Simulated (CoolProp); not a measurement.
The fluid at 291.61 K and 3.01 MPa flows at 0.37 m/s in a round tube of 6 mm bore and 15 µm roughness, fully developed (64/Re and Nu = 3.66 if laminar; Colebrook and Gnielinski if turbulent). The same conditions are run with several fluids, on thermodynamics alone (safety and materials aside).

The numbers come from the reference Helmholtz-energy equation of state of each fluid (CH2F2 (R32): Tillner-Roth 1997; c-C4F8 (RC318): Platzer 1990; R1234ze(E): Thol 2016; R124: de Vries 1995) in CoolProp. The equations of Platzer and Polt are older, rougher fits.

```csv
fluid,Reynolds number,Darcy friction factor,pressure drop (Pa/m),heat-transfer coefficient (W/(m² K)),mass flow (kg/h)
CH2F2 (R32),17700,0.0312,355,1910,37.5
c-C4F8 (RC318),8020,[?],634,764,[?]
R1234ze(E),[?],0.0331,452,1060,45.0
R124,10900,0.0339,[?],[?],52.4
```

**Question.** Complete the blanks.

**Answer.** 
- c-C4F8 (RC318), Darcy friction factor: 0.0360
- c-C4F8 (RC318), mass flow (kg/h): 58.0
- R1234ze(E), Reynolds number: 12400
- R124, pressure drop (Pa/m): 538
- R124, heat-transfer coefficient (W/(m² K)): 934

Transport values come from each fluid's own correlations; those of CH2F2 (R32), c-C4F8 (RC318), R1234ze(E), R124 are estimates that may be off by 10 % or more.
